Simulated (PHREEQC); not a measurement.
0.016 mol of Quartz (SiO2) reacts with 1 kg of water at 80 °C by the database's rate law, with 36 m² per mol, salt factor 1. O2 is buffered at 0.21 atm. CO2 from the air is kept out. Nothing may precipitate in this run.

Base run: PHREEQC, ion-association model, phreeqc.dat. Each further column changes one thing. The table gives pH.

| time (s) | base | surface area ten times larger | temperature from 80 to 95 °C |
|---|---|---|---|
| 1880000 | 6.29 | 6.27 | 6.15 |
| 3750000 | 6.29 | 6.25 | 6.15 |
| 7500000 | 6.28 | 6.21 | 6.13 |
| 9380000 | 6.28 | 6.20 | 6.13 |
| 1.12e7 | 6.28 | 6.19 | 6.12 |
| 1.50e7 | 6.27 | 6.18 | 6.11 |
| 1.69e7 | 6.27 | 6.17 | 6.11 |
| 2.06e7 | 6.26 | 6.16 | 6.10 |
| 2.25e7 | 6.26 | 6.16 | 6.10 |
| 2.44e7 | 6.26 | 6.15 | 6.09 |
| 2.81e7 | 6.26 | 6.15 | 6.09 |
| 3.00e7 | 6.25 | 6.15 | 6.08 |

Away from 25 °C the constants follow the database's enthalpies or fits; those with neither stay at their 25 °C values.
